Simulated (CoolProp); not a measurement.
A single-stage vapour-compression cycle with the fluid: evaporating at 308.15 K (dew point), condensing at 360.15 K (bubble point), superheat 10 K, subcooling 0 K, compressor efficiency 0.65, no pressure losses. The same conditions are run with several fluids, on thermodynamics alone (safety and materials aside).

The numbers come from the reference Helmholtz-energy equation of state of each fluid (R113: Marx 1992; n-perfluorobutane: Gao 2022; acetone: Lemmon 2006; propyne: Polt 1992; R227EA: Lemmon 2016; cyclopropane: Polt 1992) in CoolProp. The equations of Platzer and Polt are older, rougher fits.

Problem. Rank R113, n-perfluorobutane, acetone, propyne, R227EA, cyclopropane by cooling COP, highest first.

Solution. acetone (3.31), R113 (3.07), propyne (2.87), cyclopropane (2.78), R227EA (1.89), n-perfluorobutane (1.66)

| fluid | pressure ratio | discharge temperature (K) | refrigerating effect (kJ/kg) | volumetric capacity (kJ/m³) |
|---|---|---|---|---|
| R113 | 4.86 | 372.1 | 105 | 502 |
| n-perfluorobutane | 3.70 | 360.2 | 29.0 | 1060 |
| acetone | 5.65 | 408.4 | 421 | 443 |
| propyne | 3.36 | 399.7 | 324 | 4270 |
| R227EA | 3.53 | 366.3 | 44.3 | 2040 |
| cyclopropane | 3.07 | 393.9 | 268 | 4630 |

The compression ends wet for: n-perfluorobutane.
